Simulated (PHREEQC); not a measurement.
Part of a PHREEQC output (ion-association model, phreeqc.dat) (species under 1e-09 mol/kgw left out):

```
Initial solution 1.

-----------------------------Solution composition------------------------------

	Elements           Molality       Moles

	Cl                1.903e-01   1.903e-01
	Mn(2)             6.100e-03   6.100e-03
	Na                2.800e-04   2.800e-04
	S(6)              6.100e-03   6.100e-03

----------------------------Description of solution----------------------------

                                       pH  =   0.831      Charge balance
                                       pe  =   4.000
    Specific Conductance (µS/cm,  25°C)  = 62894
                        Density (g/cm³)  =   1.00126
                               Volume (L)  =   1.00660
                        Activity of water  =   0.993
                 Ionic strength (mol/kgw)  =   2.017e-01
                       Mass of water (kg)  =   1.000e+00
                 Total alkalinity (eq/kg)  =  -1.900e-01
                       Temperature (°C)  =  25.00
                  Electrical balance (eq)  =  -2.809e-12
 Percent error, 100*(Cat-|An|)/(Cat+|An|)  =  -0.00
                               Iterations  =   8
                                  Total H  = 1.112024e+02
                                  Total O  = 5.553062e+01

----------------------------Distribution of species----------------------------

                                               Log       Log       Log    mole V
   Species          Molality    Activity  Molality  Activity     Gamma  cm³/mol

   H+              1.849e-01   1.474e-01    -0.733    -0.831    -0.098      0.00
   H2O             5.551e+01   9.934e-01     1.744    -0.003     0.000     18.07
Cl            1.903e-01
   Cl-             1.890e-01   1.351e-01    -0.724    -0.869    -0.146     18.46
   MnCl+           1.171e-03   8.642e-04    -2.932    -3.063    -0.132     -2.88
   MnCl2           4.866e-05   5.097e-05    -4.313    -4.293     0.020     85.89
   MnCl3-          2.570e-06   1.897e-06    -5.590    -5.722    -0.132     44.25
Mn(2)         6.100e-03
   Mn+2            4.807e-03   1.570e-03    -2.318    -2.804    -0.486    -17.53
   MnCl+           1.171e-03   8.642e-04    -2.932    -3.063    -0.132     -2.88
   MnSO4           7.097e-05   7.435e-05    -4.149    -4.129     0.020     22.54
   MnCl2           4.866e-05   5.097e-05    -4.313    -4.293     0.020     85.89
   MnCl3-          2.570e-06   1.897e-06    -5.590    -5.722    -0.132     44.25
Na            2.800e-04
   Na+             2.796e-04   2.090e-04    -3.553    -3.680    -0.126     -0.93
   NaSO4-          3.741e-07   2.789e-07    -6.427    -6.554    -0.127     17.57
S(6)          6.100e-03
   HSO4-           5.115e-03   3.816e-03    -2.291    -2.418    -0.127     40.65
   SO4-2           9.135e-04   2.663e-04    -3.039    -3.575    -0.535     16.09
   MnSO4           7.097e-05   7.435e-05    -4.149    -4.129     0.020     22.54
   NaSO4-          3.741e-07   2.789e-07    -6.427    -6.554    -0.127     17.57

------------------------------Saturation indices-------------------------------

  Phase               SI** log IAP   log K(298 K,   1 atm)

  H2(g)            -9.71    -12.81   -3.10  H2
  H2O(g)           -1.51     -0.00    1.50  H2O
  Halite           -6.12     -4.55    1.57  NaCl
  Hausmannite     -54.80      6.23   61.03  Mn3O4
  Manganite       -21.66      3.68   25.34  MnOOH
  O2(g)           -63.87    -66.76   -2.89  O2
  Pyrochroite     -16.35     -1.15   15.20  Mn(OH)2
  Pyrolusite      -32.87      8.51   41.38  MnO2:H2O

**For a gas, SI = log10(fugacity). Fugacity = pressure * phi / 1 atm.
  For ideal gases, phi = 1.
```

### Question
What share of the Mn does its main species hold, and what mean charge does dissolved Mn carry?

### Answer
Mn+2 holds 79 % of the Mn; over all its species the charge per Mn is 1.77.

This is a speciation only: nothing precipitates in the calculation. Species that the database lacks are ignored. Rows of some solids may be left out of the saturation table. The pe isn't typed and stays at its default of 4, so the indices of metals, sulfur and redox gases mean little.
